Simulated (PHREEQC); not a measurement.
PHREEQC input (ion-association model, phreeqc.dat):

```
SOLUTION_MASTER_SPECIES
  Tma  Tma+  0  Tma  74.145  # tetramethylammonium, taken as a free cation
SOLUTION_SPECIES
  Tma+ = Tma+
    -log_k 0
    -gamma 4.0 0
SOLUTION 1
  temp 40
  units mol/kgw
  pH 7 charge
  F 0.0287
  Tma 0.0037
  Cl 0.0038
  C(4) 1 CO2(g) 0
END
```

Output (species under 1e-08 mol/kgw left out):

```
Initial solution 1.

-----------------------------Solution composition------------------------------

	Elements           Molality       Moles

	C(4)              2.359e-02   2.359e-02  Equilibrium with CO2(g)
	Cl                3.800e-03   3.800e-03
	F                 2.870e-02   2.870e-02
	Tma               3.700e-03   3.700e-03

----------------------------Description of solution----------------------------

                                       pH  =   2.425      Charge balance
                                       pe  =   4.000
    Specific Conductance (µS/cm,  40°C)  = 2448
                        Density (g/cm³)  =   0.99301
                               Volume (L)  =   1.00907
                        Activity of water  =   0.999
                 Ionic strength (mol/kgw)  =   7.785e-03
                       Mass of water (kg)  =   1.000e+00
                 Total alkalinity (eq/kg)  =  -2.880e-02
                       Total CO2 (mol/kg)  =   2.359e-02
                       Temperature (°C)  =  40.00
                  Electrical balance (eq)  =  -8.481e-13
 Percent error, 100*(Cat-|An|)/(Cat+|An|)  =  -0.00
                               Iterations  =  11
                                  Total H  = 1.110412e+02
                                  Total O  = 5.555340e+01

----------------------------Distribution of species----------------------------

                                               Log       Log       Log    mole V
   Species          Molality    Activity  Molality  Activity     Gamma  cm³/mol

   H+              4.085e-03   3.755e-03    -2.389    -2.425    -0.037      0.00
   H2O             5.551e+01   9.989e-01     1.744    -0.000     0.000     18.16
C(4)          2.359e-02
   CO2             2.356e-02   2.360e-02    -1.628    -1.627     0.001     35.16
   (CO2)2          1.607e-05   1.610e-05    -4.794    -4.793     0.001     70.32
   HCO3-           3.470e-06   3.165e-06    -5.460    -5.500    -0.040     25.53
Cl            3.800e-03
   Cl-             3.800e-03   3.452e-03    -2.420    -2.462    -0.042     18.35
F             2.870e-02
   HF              2.435e-02   2.439e-02    -1.614    -1.613     0.001     13.06
   F-              3.613e-03   3.280e-03    -2.442    -2.484    -0.042     -1.28
   HF2-            3.693e-04   3.358e-04    -3.433    -3.474    -0.041     22.57
Tma           3.700e-03
   Tma+            3.700e-03   3.364e-03    -2.432    -2.473    -0.041     (0)

------------------------------Saturation indices-------------------------------

  Phase               SI** log IAP   log K(313 K,   1 atm)

  CO2(g)           -0.00     -1.63   -1.63  CO2	 Pressure   1.0 atm, phi 0.995
  H2(g)           -12.93    -16.06   -3.13  H2
  H2O(g)           -1.14     -0.00    1.14  H2O
  O2(g)           -52.66    -55.65   -2.98  O2

**For a gas, SI = log10(fugacity). Fugacity = pressure * phi / 1 atm.
  For ideal gases, phi = 1.
```

Precipitation was switched off in this run. Species that the database lacks are ignored. (CH3)4N+ isn't in the database: it is added as a free cation with an ion size of 4 Å. At this temperature some constants are extrapolated from 25 °C, and those without enthalpy data are left unchanged. Rows of some solids may be left out of the saturation table. The pe isn't typed and stays at its default of 4, so the indices of metals, sulfur and redox gases mean little. The printed conductance leaves out ions that have no diffusion coefficient in the database. Solids whose constants lack an enthalpy keep their 25 °C log K in the table.
